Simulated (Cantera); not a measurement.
An isothermal, constant-pressure homogeneous reactor starts with 0.716 % C2H4, 1.18 % O2, 98.1 % N2, equivalence ratio 1.8, at 1250 K and 1.30 bar.

Computed with Cantera and GRI-Mech 3.0 (53 species, 325 reactions). GRI-Mech 3.0 was tuned for natural gas; its chemistry of ethylene as a main component is partial and can be far from experiment.

x: mole fraction; the columns are a selection and need not sum to one.

| t (s) | x C2H4 | x O2 | x NO | x H | x CO2 |
|---|---|---|---|---|---|
| 5.00e-5 | 0.00716 | 0.0118 | <1e-12 | 2.74e-11 | <1e-12 |
| 0.000148 | 0.00716 | 0.0118 | <1e-12 | 9.84e-10 | <1e-12 |
| 0.000439 | 0.00702 | 0.0117 | 1.30e-11 | 2.43e-5 | … |
| 0.00130 | 0.00235 | 0.00590 | 2.58e-8 | 2.86e-5 | … |
| 0.00385 | 0.000985 | 0.00333 | 2.98e-8 | 1.77e-5 | … |
| 0.0114 | 0.000347 | 0.00163 | 3.04e-8 | 1.00e-5 | … |
| 0.0338 | 0.000136 | 0.000716 | 2.51e-8 | 4.59e-6 | … |
| 0.100 | 6.49e-5 | 0.000290 | 1.81e-8 | 1.90e-6 | … |
| 0.296 | 3.34e-5 | 0.000110 | 1.32e-8 | 7.51e-7 | 0.00183 |
| 0.877 | 1.87e-5 | 3.85e-5 | 1.03e-8 | 2.91e-7 | 0.00198 |
| 2.60 | 1.28e-5 | 1.20e-5 | 8.61e-9 | 1.13e-7 | 0.00212 |
| 7.70 | 1.11e-5 | 2.99e-6 | 7.23e-9 | 5.00e-8 | 0.00227 |
| 22.8 | 1.11e-5 | 3.21e-7 | 5.55e-9 | 3.32e-8 | … |
| 67.5 | 1.19e-5 | 1.15e-9 | 2.85e-9 | 3.26e-8 | … |
| 200 | 1.32e-5 | <1e-12 | 3.76e-10 | 3.48e-8 | … |

What belongs in the gaps?


- 0.000439, x CO2: 6.09e-7
- 0.00130, x CO2: 0.000430
- 0.00385, x CO2: 0.000800
- 0.0114, x CO2: 0.00116
- 0.0338, x CO2: 0.00145
- 0.100, x CO2: 0.00166
- 22.8, x CO2: 0.00249
- 67.5, x CO2: 0.00292
- 200, x CO2: 0.00369
